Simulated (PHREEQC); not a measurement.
PHREEQC input (ion-association model, phreeqc.dat):

```
SOLUTION 1
  temp 25
  units mol/kgw
  pH 7 charge
  Cl 0.142
  Mg 0.071
  C(4) 0.052
  Na 0.052
END
```

Output (species under 1e-08 mol/kgw left out):

```
Initial solution 1.

-----------------------------Solution composition------------------------------

	Elements           Molality       Moles

	C(4)              5.200e-02   5.200e-02
	Cl                1.420e-01   1.420e-01
	Mg                7.100e-02   7.100e-02
	Na                5.200e-02   5.200e-02

----------------------------Description of solution----------------------------

                                       pH  =   7.654      Charge balance
                                       pe  =   4.000
    Specific Conductance (µS/cm,  25°C)  = 15695
                        Density (g/cm³)  =   1.00570
                               Volume (L)  =   1.00538
                        Activity of water  =   0.995
                 Ionic strength (mol/kgw)  =   2.423e-01
                       Mass of water (kg)  =   1.000e+00
                 Total alkalinity (eq/kg)  =   5.200e-02
                       Total CO2 (mol/kg)  =   5.200e-02
                       Temperature (°C)  =  25.00
                  Electrical balance (eq)  =   3.150e-14
 Percent error, 100*(Cat-|An|)/(Cat+|An|)  =   0.00
                               Iterations  =   8
                                  Total H  = 1.110617e+02
                                  Total O  = 5.566086e+01

----------------------------Distribution of species----------------------------

                                               Log       Log       Log    mole V
   Species          Molality    Activity  Molality  Activity     Gamma  cm³/mol

   OH-             6.571e-07   4.542e-07    -6.182    -6.343    -0.160     -3.41
   H+              2.805e-08   2.217e-08    -7.552    -7.654    -0.102      0.00
   H2O             5.551e+01   9.948e-01     1.744    -0.002     0.000     18.07
C(4)          5.200e-02
   HCO3-           3.919e-02   2.879e-02    -1.407    -1.541    -0.134     25.67
   MgHCO3+         9.503e-03   6.690e-03    -2.022    -2.175    -0.152      5.73
   CO2             1.364e-03   1.442e-03    -2.865    -2.841     0.024     34.43
   MgCO3           1.092e-03   1.154e-03    -2.962    -2.938     0.024    -17.09
   NaHCO3          5.810e-04   6.144e-04    -3.236    -3.212     0.024      1.80
   CO3-2           2.093e-04   6.090e-05    -3.679    -4.215    -0.536     -3.42
   NaCO3-          5.821e-05   4.304e-05    -4.235    -4.366    -0.131      0.54
   (CO2)2          3.610e-08   3.818e-08    -7.442    -7.418     0.024     68.87
Cl            1.420e-01
   Cl-             1.420e-01   9.959e-02    -0.848    -1.002    -0.154     18.50
Mg            7.100e-02
   Mg+2            6.040e-02   1.986e-02    -1.219    -1.702    -0.483    -20.85
   MgHCO3+         9.503e-03   6.690e-03    -2.022    -2.175    -0.152      5.73
   MgCO3           1.092e-03   1.154e-03    -2.962    -2.938     0.024    -17.09
   MgOH+           4.290e-06   3.236e-06    -5.368    -5.490    -0.122     (0)
Na            5.200e-02
   Na+             5.136e-02   3.795e-02    -1.289    -1.421    -0.131     -0.88
   NaHCO3          5.810e-04   6.144e-04    -3.236    -3.212     0.024      1.80
   NaCO3-          5.821e-05   4.304e-05    -4.235    -4.366    -0.131      0.54

------------------------------Saturation indices-------------------------------

  Phase               SI** log IAP   log K(298 K,   1 atm)

  CO2(g)           -1.37     -2.84   -1.47  CO2
  H2(g)           -23.36    -26.46   -3.10  H2
  H2O(g)           -1.51     -0.00    1.50  H2O
  Halite           -3.99     -2.42    1.57  NaCl
  O2(g)           -36.57    -39.47   -2.89  O2

**For a gas, SI = log10(fugacity). Fugacity = pressure * phi / 1 atm.
  For ideal gases, phi = 1.
```

This is a speciation only: nothing precipitates in the calculation. Rows of some solids may be left out of the saturation table. The pe isn't typed and stays at its default of 4, so the indices of metals, sulfur and redox gases mean little.
